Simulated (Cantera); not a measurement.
A Cantera script and its output.

```python
import numpy as np
import cantera as ct

gas = ct.Solution("gri30.yaml")


def delay(T, t_max=10):
    gas.TPX = T, 101325, {'C2H4': 1, 'O2': 6.12, 'N2': 23}
    reactor = ct.IdealGasConstPressureReactor(gas, clone=False)
    net = ct.ReactorNet([reactor])
    net.rtol, net.atol = 1e-8, 1e-16
    while net.time < t_max:
        t_old, T_old = net.time, reactor.T
        net.step()
        if reactor.T > T + 400:  # ignition: a rise of 400 K
            return t_old + (T + 400 - T_old) / (reactor.T - T_old) * (net.time - t_old)
    return np.nan


taus = []
for T in [1300, 1375, 1450, 1525, 1600, 1675, 1750]:
    taus.append(delay(T))
    print(f"T0 = {T:6g} K   tau = {taus[-1]:.4e} s")
```

It prints:

```
T0 =   1300 K   tau = 1.2350e-04 s
T0 =   1375 K   tau = 7.6423e-05 s
T0 =   1450 K   tau = 5.2549e-05 s
T0 =   1525 K   tau = 3.8467e-05 s
T0 =   1600 K   tau = 2.9369e-05 s
T0 =   1675 K   tau = 2.3119e-05 s
T0 =   1750 K   tau = 1.8629e-05 s
```

Detailed kinetics in Cantera: GRI-Mech 3.0 (53 species, 325 reactions). GRI-Mech 3.0 was tuned for natural gas; its chemistry of ethylene as a main component is partial and can be far from experiment. Where the delays flatten at high temperature, the 400 K rule measures the pace of heat release, not the induction time.
